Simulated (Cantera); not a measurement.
An isothermal, constant-pressure homogeneous reactor starts with 0.485 % CH2O, 0.505 % O2, 99.0 % N2, at 1423 K and 1.00 bar.

Cantera simulation using GRI-Mech 3.0 (53 species, 325 reactions); the numbers are that mechanism's predictions, not measurements.

x: mole fraction; the columns are a selection and need not sum to one.

```csv
t (s),x CH2O,x O2,x O,x H2O2,x HO2
2.00e-6,0.00485,0.00505,2.83e-10,2.18e-10,3.54e-8
9.22e-6,0.00485,0.00505,2.70e-9,___,2.02e-7
4.25e-5,0.00484,0.00505,1.09e-8,___,1.39e-6
0.000196,0.00463,0.00501,1.58e-7,___,2.16e-5
0.000904,3.79e-11,0.00256,0.000674,___,6.44e-7
0.00417,7.02e-12,0.00110,0.000235,___,2.82e-7
0.0192,<1e-12,0.000497,3.65e-5,___,1.16e-7
0.0885,<1e-12,0.000280,6.00e-6,___,4.63e-8
0.408,<1e-12,0.000213,1.04e-6,4.53e-10,1.28e-8
1.88,<1e-12,0.000198,1.73e-7,7.92e-11,1.83e-9
8.68,<1e-12,0.000196,3.44e-8,1.59e-11,2.52e-10
40.0,<1e-12,0.000196,1.91e-8,8.87e-12,1.29e-10
```

Problem. What belongs in the gaps?

Solution. 
- 9.22e-6, x H2O2: 4.70e-9
- 4.25e-5, x H2O2: 8.19e-8
- 0.000196, x H2O2: 1.85e-6
- 0.000904, x H2O2: 5.67e-8
- 0.00417, x H2O2: 3.45e-8
- 0.0192, x H2O2: 1.06e-8
- 0.0885, x H2O2: 2.32e-9
